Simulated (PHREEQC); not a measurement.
Consider water at 25 °C with 0.29 mol/kgw NH3, 0.13 mol/kgw NaAlO2 and 0.00069 mol/kgw K2CO3. Closed to the air; pH follows from the charge balance.

The numbers come from PHREEQC with the ion-association model, phreeqc.dat.

Task: Give the saturation index SI = log(IAP/K) of Gibbsite (Al(OH)3), Al(OH)3(a) (Al(OH)3), before anything precipitates. Which could form?

Result: Gibbsite +2.19; Al(OH)3(a) -0.50. Supersaturated: Gibbsite. (pH 11.36.)

A positive SI says that a solid can form, not how fast.
